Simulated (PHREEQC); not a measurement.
PHREEQC input (Pitzer model, pitzer.dat):

```
SOLUTION 1
  temp 20
  units mol/kgw
  pH 7 charge
  Na 2.56
  Cl 0.94
  Ca 0.34
END
```

Output (species under 1e-10 mol/kgw left out):

```
Initial solution 1.

-----------------------------Solution composition------------------------------

	Elements           Molality       Moles

	Ca                3.400e-01   3.400e-01
	Cl                9.400e-01   9.400e-01
	Na                2.560e+00   2.560e+00

----------------------------Description of solution----------------------------

                                       pH  =  14.219      Charge balance
                                       pe  =   4.000
    Specific Conductance (µS/cm,  20°C)  = 256843
                        Density (g/cm³)  =   1.12356
                               Volume (L)  =   1.01902
                        Activity of water  =   0.900
                 Ionic strength (mol/kgw)  =   3.580e+00
                       Mass of water (kg)  =   1.000e+00
                 Total alkalinity (eq/kg)  =   2.300e+00
                       Temperature (°C)  =  20.00
                  Electrical balance (eq)  =  -5.857e-10
 Percent error, 100*(Cat-|An|)/(Cat+|An|)  =  -0.00
                               Iterations  =  16
                         Gamma iterations  =   5
                      Osmotic coefficient  =   0.95711
                         Density of water  =   0.99820
                                  Total H  = 1.133124e+02
                                  Total O  = 5.780622e+01

----------------------------Distribution of species----------------------------

                                                    MacInnes  MacInnes
                                MacInnes       Log       Log       Log    mole V
   Species          Molality    Activity  Molality  Activity     Gamma  cm³/mol

   OH-             2.300e+00   1.020e+00     0.362     0.009    -0.353      1.25
   H2O             5.551e+01   8.995e-01     1.744    -0.046     0.000     18.05
Ca            3.400e-01
   Ca+2            3.400e-01   6.492e-03    -0.469    -2.188    -1.719    -15.49
Cl            9.400e-01
   Cl-             9.400e-01   5.330e-01    -0.027    -0.273    -0.246     19.51
Na            2.560e+00
   Na+             2.560e+00   2.264e+00     0.408     0.355    -0.053      0.50

------------------------------Saturation indices-------------------------------

  Phase               SI** log IAP   log K(293 K,   1 atm)

  H2O(g)           -1.68     -0.05    1.63  H2O
  Halite           -1.49      0.08    1.57  NaCl
  Portlandite       3.02     -2.17   -5.19  Ca(OH)2

**For a gas, SI = log10(fugacity). Fugacity = pressure * phi / 1 atm.
  For ideal gases, phi = 1.
```

Precipitation was switched off in this run. The solution is supersaturated, for example in Portlandite, so a real one may precipitate; this is no full list. In brines, pH and single-ion activities rest on the MacInnes convention. Rows of some solids may be left out of the saturation table. The pe isn't typed and stays at its default of 4, so the indices of metals, sulfur and redox gases mean little.
